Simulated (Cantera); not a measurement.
Feed: 1 mol SiC, 0.02 mol H2O, a varied amount of N2, at 48000 Pa.

Method: chemical equilibrium by Gibbs-energy minimisation in Cantera with the NASA 1993 tables (ideal gas, pure condensed phases). Candidate condensed phases: C, C6H6, C7H8, C8H18, H2O, Si, SiC, SiO2, Si2N2O, Si3N4; 151 gas species. N2 is the only nitrogen source here; it is nearly inert below about 1500 K, so the nitride shown seldom forms there in practice. Mutual solubility and eutectic melting of coexisting phases are not modelled. Kinetics and transport are ignored.

### Question
What condenses at these points (T in K, n(N2) in mol): (1725, 18); (1350, 61); (1350, 210); (1350, 140); (1650, 320); (1575, 61)?

### Answer
```csv
T (K),n(N2) in mol,condensed phases,Si condensed (%)
1725,18,SiC + Si3N4,100.0
1350,61,C + Si2N2O + Si3N4,100.0
1350,210,C + Si2N2O + Si3N4,100.0
1350,140,C + Si2N2O + Si3N4,100.0
1650,320,SiC + Si3N4,100.0
1575,61,C + Si3N4,100.0
```
